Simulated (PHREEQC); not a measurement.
PHREEQC input (ion-association model, phreeqc.dat):

```
SOLUTION 1
  temp 25
  units mol/kgw
  pH 7 charge
  Cl 0.2471
  Cu(2) 0.12
  B 0.0014
  F 0.0056
  Na 0.0071
END
```

Output (species under 1e-10 mol/kgw left out):

```
Initial solution 1.

-----------------------------Solution composition------------------------------

	Elements           Molality       Moles

	B                 1.400e-03   1.400e-03
	Cl                2.471e-01   2.471e-01
	Cu(2)             1.200e-01   1.200e-01
	F                 5.600e-03   5.600e-03
	Na                7.100e-03   7.100e-03

----------------------------Description of solution----------------------------

                                       pH  =   2.757      Charge balance
                                       pe  =   4.000
    Specific Conductance (µS/cm,  25°C)  = 20153
                        Density (g/cm³)  =   1.01195
                               Volume (L)  =   1.00471
                        Activity of water  =   0.994
                 Ionic strength (mol/kgw)  =   3.307e-01
                       Mass of water (kg)  =   1.000e+00
                 Total alkalinity (eq/kg)  =  -5.600e-03
                       Temperature (°C)  =  25.00
                  Electrical balance (eq)  =  -7.987e-12
 Percent error, 100*(Cat-|An|)/(Cat+|An|)  =  -0.00
                               Iterations  =  14
                                  Total H  = 1.110192e+02
                                  Total O  = 5.550892e+01

----------------------------Distribution of species----------------------------

                                               Log       Log       Log    mole V
   Species          Molality    Activity  Molality  Activity     Gamma  cm³/mol

   H+              2.249e-03   1.751e-03    -2.648    -2.757    -0.109      0.00
   H2O             5.551e+01   9.939e-01     1.744    -0.003     0.000     18.07
B             1.400e-03
   H3BO3           8.391e-04   9.055e-04    -3.076    -3.043     0.033     39.23
   BF4-            4.283e-04   3.134e-04    -3.368    -3.504    -0.136     (0)
   BF3OH-          7.860e-05   5.752e-05    -4.105    -4.240    -0.136     (0)
   BF2(OH)2-       5.359e-05   3.922e-05    -4.271    -4.407    -0.136     (0)
   BF(OH)3-        3.739e-07   2.736e-07    -6.427    -6.563    -0.136     (0)
   H2BO3-          4.066e-10   2.975e-10    -9.391    -9.526    -0.136     (0)
Cl            2.471e-01
   Cl-             2.278e-01   1.546e-01    -0.642    -0.811    -0.168     18.57
   CuCl+           1.743e-02   1.186e-02    -1.759    -1.926    -0.167      1.36
   CuCl2           9.129e-04   9.851e-04    -3.040    -3.007     0.033     31.02
   CuCl3-          7.940e-07   5.404e-07    -6.100    -6.267    -0.167     (0)
   CuCl4-2         1.680e-09   4.188e-10    -8.775    -9.378    -0.603     (0)
Cu(2)         1.200e-01
   Cu+2            1.011e-01   2.851e-02    -0.995    -1.545    -0.550    -25.59
   CuCl+           1.743e-02   1.186e-02    -1.759    -1.926    -0.167      1.36
   CuCl2           9.129e-04   9.851e-04    -3.040    -3.007     0.033     31.02
   CuF+            5.380e-04   3.937e-04    -3.269    -3.405    -0.136     (0)
   CuCl3-          7.940e-07   5.404e-07    -6.100    -6.267    -0.167     (0)
   CuOH+           2.376e-07   1.618e-07    -6.624    -6.791    -0.167     (0)
   Cu2(OH)2+2      3.993e-08   1.145e-08    -7.399    -7.941    -0.542     (0)
   CuCl4-2         1.680e-09   4.188e-10    -8.775    -9.378    -0.603     (0)
   Cu(OH)2         1.777e-10   1.918e-10    -9.750    -9.717     0.033     (0)
F             5.600e-03
   HF              1.848e-03   1.994e-03    -2.733    -2.700     0.033     12.50
   F-              1.140e-03   7.591e-04    -2.943    -3.120    -0.177     -0.80
   CuF+            5.380e-04   3.937e-04    -3.269    -3.405    -0.136     (0)
   BF4-            4.283e-04   3.134e-04    -3.368    -3.504    -0.136     (0)
   BF3OH-          7.860e-05   5.752e-05    -4.105    -4.240    -0.136     (0)
   BF2(OH)2-       5.359e-05   3.922e-05    -4.271    -4.407    -0.136     (0)
   HF2-            7.935e-06   5.807e-06    -5.100    -5.236    -0.136     22.57
   NaF             2.088e-06   2.254e-06    -5.680    -5.647     0.033      7.26
   BF(OH)3-        3.739e-07   2.736e-07    -6.427    -6.563    -0.136     (0)
Na            7.100e-03
   Na+             7.098e-03   5.160e-03    -2.149    -2.287    -0.139     -0.78
   NaF             2.088e-06   2.254e-06    -5.680    -5.647     0.033      7.26

------------------------------Saturation indices-------------------------------

  Phase               SI** log IAP   log K(298 K,   1 atm)

  H2(g)           -13.56    -16.66   -3.10  H2
  H2O(g)           -1.51     -0.00    1.50  H2O
  Halite           -4.67     -3.10    1.57  NaCl
  O2(g)           -56.17    -59.06   -2.89  O2

**For a gas, SI = log10(fugacity). Fugacity = pressure * phi / 1 atm.
  For ideal gases, phi = 1.
```

This is a speciation only: nothing precipitates in the calculation. Real BF4- forms and hydrolyses slowly; the run takes it at equilibrium. Rows of some solids may be left out of the saturation table. The pe isn't typed and stays at its default of 4, so the indices of metals, sulfur and redox gases mean little. The printed conductance leaves out ions that have no diffusion coefficient in the database.
